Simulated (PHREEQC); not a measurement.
Part of a PHREEQC output (ion-association model, phreeqc.dat) (species under 1e-09 mol/kgw left out):

```
Initial solution 1.

-----------------------------Solution composition------------------------------

	Elements           Molality       Moles

	B                 8.100e-03   8.100e-03
	Cu(2)             1.200e-03   1.200e-03
	S(6)              6.120e-02   6.120e-02

----------------------------Description of solution----------------------------

                                       pH  =   1.209      Charge balance
                                       pe  =   4.000
    Specific Conductance (µS/cm,  25°C)  = 25589
                        Density (g/cm³)  =   1.00123
                               Volume (L)  =   1.00535
                        Activity of water  =   0.998
                 Ionic strength (mol/kgw)  =   9.258e-02
                       Mass of water (kg)  =   1.000e+00
                 Total alkalinity (eq/kg)  =  -1.200e-01
                       Temperature (°C)  =  25.00
                  Electrical balance (eq)  =  -1.018e-14
 Percent error, 100*(Cat-|An|)/(Cat+|An|)  =  -0.00
                               Iterations  =   9
                                  Total H  = 1.111567e+02
                                  Total O  = 5.577532e+01

----------------------------Distribution of species----------------------------

                                               Log       Log       Log    mole V
   Species          Molality    Activity  Molality  Activity     Gamma  cm³/mol

   H+              7.468e-02   6.187e-02    -1.127    -1.209    -0.082      0.00
   H2O             5.551e+01   9.975e-01     1.744    -0.001     0.000     18.07
B             8.100e-03
   H3BO3           8.100e-03   8.275e-03    -2.092    -2.082     0.009     39.23
Cu(2)         1.200e-03
   Cu+2            8.086e-04   3.309e-04    -3.092    -3.480    -0.388    -25.97
   CuSO4           3.914e-04   3.999e-04    -3.407    -3.398     0.009     13.09
S(6)          6.120e-02
   HSO4-           4.532e-02   3.561e-02    -1.344    -1.448    -0.105     40.53
   SO4-2           1.548e-02   5.919e-03    -1.810    -2.228    -0.418     15.54
   CuSO4           3.914e-04   3.999e-04    -3.407    -3.398     0.009     13.09

------------------------------Saturation indices-------------------------------

  Phase               SI** log IAP   log K(298 K,   1 atm)

  H2(g)           -10.47    -13.57   -3.10  H2
  H2O(g)           -1.50     -0.00    1.50  H2O
  O2(g)           -62.36    -65.25   -2.89  O2

**For a gas, SI = log10(fugacity). Fugacity = pressure * phi / 1 atm.
  For ideal gases, phi = 1.
```

Q: What share of the Cu does its main species hold, and what mean charge does dissolved Cu carry?

A: Cu+2 holds 67 % of the Cu; over all its species the charge per Cu is 1.35.

Precipitation was switched off in this run. Rows of some solids may be left out of the saturation table. The pe isn't typed and stays at its default of 4, so the indices of metals, sulfur and redox gases mean little.
